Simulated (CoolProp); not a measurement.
A single-stage vapour-compression cycle with the fluid: evaporating at 259.15 K (dew point), condensing at 279.15 K (bubble point), superheat 2 K, subcooling 2 K, compressor efficiency 0.8, no pressure losses. The same conditions are run with several fluids, on thermodynamics alone (safety and materials aside).

Computed with CoolProp (reference Helmholtz-energy equation of state of each fluid (ethane: Bücker 2006; ammonia: Gao 2020; CHF3 (R23): Penoncello 2003; R1336mzz(Z): McLinden 2020; R507A: Lemmon 2003; R134a: Tillner-Roth 1994)). Blends and air are pseudo-pure fits.

Problem. Rank ethane, ammonia, CHF3 (R23), R1336mzz(Z), R507A, R134a by cooling COP, highest first.

Solution. R1336mzz(Z) (9.79), R134a (9.66), ammonia (9.57), R507A (9.37), ethane (8.33), CHF3 (R23) (8.21)

```tsv
fluid	pressure ratio	discharge temperature (K)	refrigerating effect (kJ/kg)	volumetric capacity (kJ/m³)
ethane	1.64	293.1	292	8850
ammonia	2.17	322.7	1230	2500
CHF3 (R23)	1.75	295.2	136	9860
R1336mzz(Z)	2.74	283.7	166	152
R507A	1.92	286.8	151	3030
R134a	2.12	289.1	187	1590
```
